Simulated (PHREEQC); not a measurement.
Solution (25 °C): 1.1 mol K2CO3 and 0.11 mol NaCl per kg of water. Closed to the air; pH follows from the charge balance.

The numbers come from PHREEQC with the Pitzer model, pitzer.dat.

Q: Give the saturation index SI = log(IAP/K) of Sylvite (KCl), Kalicinite (KHCO3), Halite (NaCl), Natron (Na2CO3:10H2O), Nahcolite (NaHCO3), before anything precipitates. Which could form?

A: Sylvite -2.08; Kalicinite -2.83; Halite -4.18; Natron -3.09; Nahcolite -3.45. All of them are undersaturated. (pH 11.91.)

In brines, pH and single-ion activities rest on the MacInnes convention.
